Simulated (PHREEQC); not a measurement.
Part of a PHREEQC output (ion-association model, wateq4f.dat) (species under 1e-09 mol/kgw left out):

```
Initial solution 1.

-----------------------------Solution composition------------------------------

	Elements           Molality       Moles

	Br                3.100e-03   3.100e-03
	Cu(2)             7.100e-02   7.100e-02
	Na                3.100e-03   3.100e-03
	S(6)              7.100e-02   7.100e-02

----------------------------Description of solution----------------------------

                                       pH  =   4.708      Charge balance
                                       pe  =   4.000
                        Activity of water  =   0.998
                 Ionic strength (mol/kgw)  =   1.595e-01
                       Mass of water (kg)  =   1.000e+00
                 Total alkalinity (eq/kg)  =   1.489e-10
                       Temperature (°C)  =  13.00
                  Electrical balance (eq)  =   2.021e-10
 Percent error, 100*(Cat-|An|)/(Cat+|An|)  =   0.00
                               Iterations  =   8
                                  Total H  = 1.110125e+02
                                  Total O  = 5.579027e+01

----------------------------Distribution of species----------------------------

                                               Log       Log       Log    mole V
   Species          Molality    Activity  Molality  Activity     Gamma  cm³/mol

   H+              2.420e-05   1.959e-05    -4.616    -4.708    -0.092      0.00
   H2O             5.551e+01   9.980e-01     1.744    -0.001     0.000     18.03
Br            3.100e-03
   Br-             3.100e-03   2.358e-03    -2.509    -2.627    -0.119     (0)
Cu(2)         7.100e-02
   Cu+2            3.916e-02   1.395e-02    -1.407    -1.855    -0.448     (0)
   CuSO4           3.180e-02   3.298e-02    -1.498    -1.482     0.016     (0)
   Cu2(OH)2+2      1.909e-05   6.391e-06    -4.719    -5.194    -0.475     (0)
   CuOH+           9.618e-06   7.109e-06    -5.017    -5.148    -0.131     (0)
   Cu(OH)2         7.296e-07   7.569e-07    -6.137    -6.121     0.016     (0)
Na            3.100e-03
   Na+             2.930e-03   2.226e-03    -2.533    -2.652    -0.119     (0)
   NaSO4-          1.704e-04   1.301e-04    -3.769    -3.886    -0.117     (0)
S(6)          7.100e-02
   SO4-2           3.901e-02   1.262e-02    -1.409    -1.899    -0.490     (0)
   CuSO4           3.180e-02   3.298e-02    -1.498    -1.482     0.016     (0)
   NaSO4-          1.704e-04   1.301e-04    -3.769    -3.886    -0.117     (0)
   HSO4-           2.506e-05   1.875e-05    -4.601    -4.727    -0.126     (0)

------------------------------Saturation indices-------------------------------

  Phase               SI** log IAP   log K(286 K,   1 atm)

  Antlerite         3.07     11.36    8.29  Cu3(OH)4SO4
  Brochantite       3.58     18.92   15.34  Cu4(OH)6SO4
  Chalcanthite     -1.07     -3.76   -2.68  CuSO4:5H2O
  Cu(OH)2          -1.55      7.56    9.11  Cu(OH)2
  CuOCuSO4         -8.82      3.81   12.62  CuO:CuSO4
  CuSO4            -7.32     -3.75    3.57  CuSO4
  H2(g)           -17.42    -20.51   -3.10  H2
  H2O(g)           -1.83     -0.00    1.83  H2O
  Langite           0.91     18.92   18.01  Cu4(OH)6SO4:H2O
  Mirabilite       -5.51     -7.21   -1.70  Na2SO4:10H2O
  O2(g)           -52.60    -55.39   -2.79  O2
  Tenorite         -0.53      7.56    8.09  CuO
  Thenardite       -7.04     -7.20   -0.16  Na2SO4

**For a gas, SI = log10(fugacity). Fugacity = pressure * phi / 1 atm.
  For ideal gases, phi = 1.
```

Question: What share of the S does its main species hold, and what mean charge does dissolved S carry?

Answer: SO4-2 holds 55 % of the S; over all its species the charge per S is -1.10.

No solid was allowed to form. Away from 25 °C the constants follow the database's enthalpies or fits; those with neither stay at their 25 °C values. Rows of some solids may be left out of the saturation table. The pe isn't typed and stays at its default of 4, so the indices of metals, sulfur and redox gases mean little. Solids whose constants lack an enthalpy keep their 25 °C log K in the table.
